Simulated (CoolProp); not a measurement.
The fluid at 298.15 K and 0.0582 MPa flows at 0.17 m/s in a round tube of 1 mm bore and 1.5 µm roughness, fully developed (64/Re and Nu = 3.66 if laminar; Colebrook and Gnielinski if turbulent). The same conditions are run with several fluids, on thermodynamics alone (safety and materials aside).

Model: reference Helmholtz-energy equation of state of each fluid (R11: Jacobsen 1992; C3F8 (R218): Lemmon 2006; R407C: Lemmon 2003; R1234ze(E): Thol 2016; R404A: Lemmon 2003), in CoolProp. Blends and air are pseudo-pure fits.

**Question.** Rank R11, C3F8 (R218), R407C, R1234ze(E), R404A by Reynolds number, highest first.

**Answer.** C3F8 (R218) (61.2), R11 (54.9), R1234ze(E) (37.4), R404A (32.2), R407C (28.3)

```
fluid        Darcy friction factor  pressure drop (Pa/m)  heat-transfer coefficient (W/(m² K))  mass flow (kg/h)
-----------  ---------------------  --------------------  ------------------------------------  ----------------
R11                           1.17                  55.5                                  30.8           0.00158
C3F8 (R218)                   1.05                  67.6                                  45.7           0.00215
R407C                         2.26                  66.7                                  48.3          0.000982
R1234ze(E)                    1.71                  67.2                                  50.6           0.00130
R404A                         1.99                  66.4                                  49.0           0.00111
```

Transport values come from each fluid's own correlations; those of R11, C3F8 (R218), R1234ze(E) are estimates that may be off by 10 % or more.
